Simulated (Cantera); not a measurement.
Charge: 1 mol SiC, 0.0048 mol O2, a varied amount of H2, at 1.80 Pa.

Equilibrium computed with Cantera from the NASA thermochemical tables; the gas is ideal and each condensed phase is pure. Candidate condensed phases: C, C6H6, C7H8, C8H18, H2O, Si, SiC, SiO2; 123 gas species. Kinetics and transport are ignored.

Task: What condenses at these points (T in K, n(H2) in mol): (1550, 290); (1250, 370); (1850, 510); (1700, 370); (1175, 510); (1925, 150)?

Result: 
```json
[
 {"T (K)": "1550", "n(H2) in mol": "290", "condensed phases": "SiC", "Si condensed (%)": "98.9"},
 {"T (K)": "1250", "n(H2) in mol": "370", "condensed phases": "SiC", "Si condensed (%)": "99.5"},
 {"T (K)": "1850", "n(H2) in mol": "510", "condensed phases": "C", "Si condensed (%)": "0.0"},
 {"T (K)": "1700", "n(H2) in mol": "370", "condensed phases": "C + SiC", "Si condensed (%)": "78.4"},
 {"T (K)": "1175", "n(H2) in mol": "510", "condensed phases": "SiC", "Si condensed (%)": "99.5"},
 {"T (K)": "1925", "n(H2) in mol": "150", "condensed phases": "C", "Si condensed (%)": "0.0"}
]
```
